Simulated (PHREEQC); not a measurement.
Part of a PHREEQC output (ion-association model, wateq4f.dat) (species under 1e-09 mol/kgw left out):

```
Initial solution 1.

-----------------------------Solution composition------------------------------

	Elements           Molality       Moles

	Ca                1.800e-03   1.800e-03
	Cl                9.200e-03   9.200e-03
	Mn(2)             2.800e-03   2.800e-03

----------------------------Description of solution----------------------------

                                       pH  =   5.957      Charge balance
                                       pe  =   4.000
                        Activity of water  =   1.000
                 Ionic strength (mol/kgw)  =   1.367e-02
                       Mass of water (kg)  =   1.000e+00
                 Total alkalinity (eq/kg)  =   2.896e-16
                       Temperature (°C)  =  70.00
                  Electrical balance (eq)  =   4.317e-15
 Percent error, 100*(Cat-|An|)/(Cat+|An|)  =   0.00
                               Iterations  =   5
                                  Total H  = 1.110124e+02
                                  Total O  = 5.550622e+01

----------------------------Distribution of species----------------------------

                                               Log       Log       Log    mole V
   Species          Molality    Activity  Molality  Activity     Gamma  cm³/mol

   H+              1.234e-06   1.105e-06    -5.909    -5.957    -0.048      0.00
   OH-             1.592e-07   1.395e-07    -6.798    -6.855    -0.057     (0)
   H2O             5.551e+01   9.998e-01     1.744    -0.000     0.000     18.43
Ca            1.800e-03
   Ca+2            1.800e-03   1.095e-03    -2.745    -2.961    -0.216     (0)
Cl            9.200e-03
   Cl-             9.137e-03   8.011e-03    -2.039    -2.096    -0.057     (0)
   MnCl+           6.226e-05   5.491e-05    -4.206    -4.260    -0.055     (0)
   MnCl2           1.914e-07   1.920e-07    -6.718    -6.717     0.001     (0)
Mn(2)         2.800e-03
   Mn+2            2.736e-03   1.683e-03    -2.563    -2.774    -0.211     (0)
   MnCl+           6.226e-05   5.491e-05    -4.206    -4.260    -0.055     (0)
   MnOH+           1.075e-06   9.480e-07    -5.969    -6.023    -0.055     (0)
   MnCl2           1.914e-07   1.920e-07    -6.718    -6.717     0.001     (0)

------------------------------Saturation indices-------------------------------

  Phase               SI** log IAP   log K(343 K,   1 atm)

  Birnessite      -14.55     29.05   43.60  MnO2
  H2(g)           -19.91    -23.23   -3.32  H2
  H2O(g)           -0.50     -0.00    0.50  H2O
  Hausmannite      -4.02     47.33   51.36  Mn3O4
  Manganite        -6.24     19.10   25.34  MnOOH
  MnCl2:4H2O      -11.35     -6.97    4.38  MnCl2:4H2O
  Nsutite         -13.51     29.05   42.56  MnO2
  O2(g)           -30.21    -33.30   -3.09  O2
  Portlandite     -10.87      8.95   19.82  Ca(OH)2
  Pyrochroite      -6.06      9.14   15.20  Mn(OH)2
  Pyrolusite       -6.07     29.05   35.12  MnO2

**For a gas, SI = log10(fugacity). Fugacity = pressure * phi / 1 atm.
  For ideal gases, phi = 1.
```

Problem. What share of the Mn does its main species hold, and what mean charge does dissolved Mn carry?

Solution. Mn+2 holds 98 % of the Mn; over all its species the charge per Mn is 1.98.

Precipitation was switched off in this run. At this temperature some constants are extrapolated from 25 °C, and those without enthalpy data are left unchanged. Rows of some solids may be left out of the saturation table. The pe isn't typed and stays at its default of 4, so the indices of metals, sulfur and redox gases mean little. Solids whose constants lack an enthalpy keep their 25 °C log K in the table.
